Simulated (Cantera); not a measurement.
An adiabatic, constant-pressure homogeneous reactor starts with 5.26 % C₂H₄, 7.89 % O₂, 86.8 % N₂, at 1173 K and 173 Torr.

Model: GRI-Mech 3.0 (53 species, 325 reactions), integrated in Cantera. GRI-Mech 3.0 was tuned for natural gas; its chemistry of ethylene as a main component is partial and can be far from experiment.

### Question
Predict: time of steepest temperature rise; temperature at 0.400 s; equilibrium temperature; x(C₂H₄) at 0.400 s; x(O₂) at 0.400 s; x(CH₃) at 0.400 s; x(HCN) at 0.400 s; x(H₂O) at 0.400 s; x(H₂) at 0.400 s.

### Answer
| Item | Result |
|---|---|
| time of steepest temperature rise | 1.64 ms |
| temperature at 0.400 s | 1887 K |
| equilibrium temperature | 1886 K |
| x(C₂H₄) at 0.400 s | 5.04e-8 (gas-phase equilibrium <1e-12) |
| x(O₂) at 0.400 s | 1.54e-8 (gas-phase equilibrium 2.12e-8) |
| x(CH₃) at 0.400 s | 7.94e-6 (gas-phase equilibrium <1e-12) |
| x(HCN) at 0.400 s | 6.02e-5 (gas-phase equilibrium 1.63e-8) |
| x(H₂O) at 0.400 s | 0.0368 (gas-phase equilibrium 0.0365) |
| x(H₂) at 0.400 s | 0.0603 (gas-phase equilibrium 0.0609) |
